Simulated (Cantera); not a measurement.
A perfectly stirred reactor is fed with C₂H₄ : O₂ : N₂ = 1 : 2.5 : 9.4 (molar parts), at 0.550 bar; it is adiabatic with a 523 K inlet, and is followed from long to short residence time, starting on the burning branch (τ in s: 0.026, 0.013, 0.0064, 0.0032, 0.0016, 0.00079, 0.00039, 0.00019, 9.6e-05, 4.8e-05, 2.4e-05, 1.2e-05, 5.9e-06).

Cantera simulation using GRI-Mech 3.0 (53 species, 325 reactions); the numbers are that mechanism's predictions, not measurements. GRI-Mech 3.0 was tuned for natural gas; its chemistry of ethylene as a main component is partial and can be far from experiment.

Predict: blow-out, bracketed by the residence times tried; x(C₂H₄) at τ = 26.0 ms; x(O₂) at τ = 26.0 ms; x(CH₃) at τ = 26.0 ms; x(C₂H₂) at τ = 26.0 ms; x(CH₂O) at τ = 26.0 ms; x(C₂H₄) at τ = 0.390 ms; x(O₂) at τ = 0.390 ms; x(CH₃) at τ = 0.390 ms; x(C₂H₂) at τ = 0.390 ms; x(CH₂O) at τ = 0.390 ms.


```json
{
  "blow_out_bracketed_by_the_residence_times_tried": "burning at 48.0 µs, out at 24.0 µs",
  "x(C₂H₄) at τ = 26.0 ms": "2.98e-6",
  "x(O₂) at τ = 26.0 ms": "0.00436",
  "x(CH₃) at τ = 26.0 ms": "1.11e-6",
  "x(C₂H₂) at τ = 26.0 ms": "6.90e-6",
  "x(CH₂O) at τ = 26.0 ms": "5.29e-7",
  "x(C₂H₄) at τ = 0.390 ms": "0.000110",
  "x(O₂) at τ = 0.390 ms": "0.0140",
  "x(CH₃) at τ = 0.390 ms": "2.59e-5",
  "x(C₂H₂) at τ = 0.390 ms": "0.000113",
  "x(CH₂O) at τ = 0.390 ms": "1.12e-5"
}
```
